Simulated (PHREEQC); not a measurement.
PHREEQC input (ion-association model, wateq4f.dat):

```
SOLUTION 1
  temp 87
  units mmol/kgw
  pH 7 charge
  S(6) 0.076
  Ag 0.152
  B 12
  F 48
  N(5) 13.2
  Zn 6.6
END
```

Output (species under 1e-10 mol/kgw left out):

```
Initial solution 1.

-----------------------------Solution composition------------------------------

	Elements           Molality       Moles

	Ag                1.520e-04   1.520e-04
	B                 1.200e-02   1.200e-02
	F                 4.800e-02   4.800e-02
	N(5)              1.320e-02   1.320e-02
	S(6)              7.600e-05   7.600e-05
	Zn                6.600e-03   6.600e-03

----------------------------Description of solution----------------------------

                                       pH  =   2.126      Charge balance
                                       pe  =   4.000
                        Activity of water  =   0.999
                 Ionic strength (mol/kgw)  =   2.852e-02
                       Mass of water (kg)  =   1.000e+00
                 Total alkalinity (eq/kg)  =  -4.800e-02
                       Temperature (°C)  =  87.00
                  Electrical balance (eq)  =  -6.112e-16
 Percent error, 100*(Cat-|An|)/(Cat+|An|)  =  -0.00
                               Iterations  =   9
                                  Total H  = 1.110506e+02
                                  Total O  = 5.555919e+01

----------------------------Distribution of species----------------------------

                                               Log       Log       Log    mole V
   Species          Molality    Activity  Molality  Activity     Gamma  cm³/mol

   H+              8.677e-03   7.476e-03    -2.062    -2.126    -0.065      0.00
   H2O             5.551e+01   9.990e-01     1.744    -0.000     0.000     18.63
Ag            1.520e-04
   Ag+             1.512e-04   1.261e-04    -3.820    -3.899    -0.079     (0)
   AgNO3           6.992e-07   7.038e-07    -6.155    -6.153     0.003     (0)
   AgF             5.335e-08   5.370e-08    -7.273    -7.270     0.003     (0)
   AgSO4-          4.578e-08   3.817e-08    -7.339    -7.418    -0.079     (0)
B             1.200e-02
   BF4-            7.105e-03   5.831e-03    -2.148    -2.234    -0.086     (0)
   H3BO3           3.871e-03   3.896e-03    -2.412    -2.409     0.003     (0)
   BF3OH-          5.892e-04   4.836e-04    -3.230    -3.316    -0.086     (0)
   BF2(OH)2-       4.341e-04   3.563e-04    -3.362    -3.448    -0.086     (0)
   BF(OH)3-        1.369e-06   1.123e-06    -5.864    -5.949    -0.086     (0)
   H2BO3-          9.324e-10   7.652e-10    -9.030    -9.116    -0.086     (0)
F             4.800e-02
   HF              1.620e-02   1.631e-02    -1.790    -1.788     0.003     (0)
   BF4-            7.105e-03   5.831e-03    -2.148    -2.234    -0.086     (0)
   BF3OH-          5.892e-04   4.836e-04    -3.230    -3.316    -0.086     (0)
   F-              5.107e-04   4.231e-04    -3.292    -3.374    -0.082     (0)
   BF2(OH)2-       4.341e-04   3.563e-04    -3.362    -3.448    -0.086     (0)
   H2F2            5.826e-05   5.864e-05    -4.235    -4.232     0.003     (0)
   ZnF+            4.564e-05   3.805e-05    -4.341    -4.420    -0.079     (0)
   HF2-            3.487e-05   2.889e-05    -4.458    -4.539    -0.082     (0)
   BF(OH)3-        1.369e-06   1.123e-06    -5.864    -5.949    -0.086     (0)
   AgF             5.335e-08   5.370e-08    -7.273    -7.270     0.003     (0)
N(5)          1.320e-02
   NO3-            1.320e-02   1.089e-02    -1.879    -1.963    -0.084     (0)
   AgNO3           6.992e-07   7.038e-07    -6.155    -6.153     0.003     (0)
S(6)          7.600e-05
   HSO4-           4.394e-05   3.672e-05    -4.357    -4.435    -0.078     (0)
   SO4-2           2.038e-05   1.007e-05    -4.691    -4.997    -0.306     (0)
   ZnSO4           1.163e-05   1.171e-05    -4.934    -4.931     0.003     (0)
   AgSO4-          4.578e-08   3.817e-08    -7.339    -7.418    -0.079     (0)
   Zn(SO4)2-2      1.336e-09   6.457e-10    -8.874    -9.190    -0.316     (0)
Zn            6.600e-03
   Zn+2            6.543e-03   3.341e-03    -2.184    -2.476    -0.292     (0)
   ZnF+            4.564e-05   3.805e-05    -4.341    -4.420    -0.079     (0)
   ZnSO4           1.163e-05   1.171e-05    -4.934    -4.931     0.003     (0)
   ZnOH+           2.881e-08   2.402e-08    -7.540    -7.619    -0.079     (0)
   Zn(SO4)2-2      1.336e-09   6.457e-10    -8.874    -9.190    -0.316     (0)

------------------------------Saturation indices-------------------------------

  Phase               SI** log IAP   log K(360 K,   1 atm)

  Ag2O            -14.81     -3.55   11.26  Ag2O
  AgF:4H2O         -8.36     -7.27    1.09  AgF:4H2O
  AgMetal           2.43     -7.90  -10.33  Ag
  Bianchite        -5.69     -7.48   -1.79  ZnSO4:6H2O
  Goslarite        -5.93     -7.48   -1.54  ZnSO4:7H2O
  H2(g)           -12.25    -15.62   -3.37  H2
  H2O(g)           -0.18     -0.00    0.18  H2O
  O2(g)           -41.46    -44.57   -3.11  O2
  Zincite(c)       -6.61      1.78    8.38  ZnO
  Zincosite        -8.06     -7.47    0.59  ZnSO4
  Zn(NO3)2:6H2O   -10.54     -6.41    4.14  Zn(NO3)2:6H2O
  Zn(OH)2-a       -10.67      1.78   12.45  Zn(OH)2
  Zn(OH)2-b        -9.97      1.78   11.75  Zn(OH)2
  Zn(OH)2-c       -10.42      1.78   12.20  Zn(OH)2
  Zn(OH)2-e        -9.72      1.78   11.50  Zn(OH)2
  Zn(OH)2-g        -9.93      1.78   11.71  Zn(OH)2
  Zn2(OH)2SO4     -13.20     -5.70    7.50  Zn2(OH)2SO4
  Zn3O(SO4)2      -24.37    -13.17   11.20  ZnO:2ZnSO4
  Zn4(OH)6SO4     -30.55     -2.15   28.40  Zn4(OH)6SO4
  ZnF2             -6.05     -9.22   -3.17  ZnF2
  ZnMetal         -31.59    -10.48   21.12  Zn
  ZnO(a)           -9.53      1.78   11.31  ZnO
  ZnSO4:H2O        -5.56     -7.47   -1.91  ZnSO4:H2O

**For a gas, SI = log10(fugacity). Fugacity = pressure * phi / 1 atm.
  For ideal gases, phi = 1.
```

Precipitation was switched off in this run. Complexes and solids missing from the database can't appear. Away from 25 °C the constants follow the database's enthalpies or fits; those with neither stay at their 25 °C values. Real BF4- forms and hydrolyses slowly; the run takes it at equilibrium. Rows of some solids may be left out of the saturation table. The pe isn't typed and stays at its default of 4, so the indices of metals, sulfur and redox gases mean little. Solids whose constants lack an enthalpy keep their 25 °C log K in the table.
